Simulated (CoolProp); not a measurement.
A single-stage vapour-compression cycle with the fluid: evaporating at 213.15 K (dew point), condensing at 258.15 K (bubble point), superheat 0 K, subcooling 2 K, compressor efficiency 0.9, no pressure losses. The same conditions are run with several fluids, on thermodynamics alone (safety and materials aside).

The numbers come from the reference Helmholtz-energy equation of state of each fluid (R1123: Akasaka 2020; R407C: Lemmon 2003; ammonia: Gao 2020; R125: Lemmon 2005; R507A: Lemmon 2003; R115: Lemmon 2016) in CoolProp. Blends and air are pseudo-pure fits.

```
fluid    cooling COP  pressure ratio  discharge temperature (K)  refrigerating effect (kJ/kg)  volumetric capacity (kJ/m³)
-------  -----------  --------------  -------------------------  ----------------------------  ---------------------------
R1123           3.51               …                      285.1                           167                            …
R407C           3.02            12.2                      305.8                             …                          273
ammonia         3.42            10.8                      388.2                          1250                            …
R125            3.49            7.46                          …                           121                          459
R507A           3.54            7.39                      276.1                           151                            …
R115               …            7.41                      260.8                          92.5                          296
```

**Question.** Fill in the missing entries.

**Answer.** 
- R1123, pressure ratio: 6.30
- R1123, volumetric capacity (kJ/m³): 869
- R407C, refrigerating effect (kJ/kg): 199
- ammonia, volumetric capacity (kJ/m³): 266
- R125, discharge temperature (K): 270.2
- R507A, volumetric capacity (kJ/m³): 443
- R115, cooling COP: 3.46
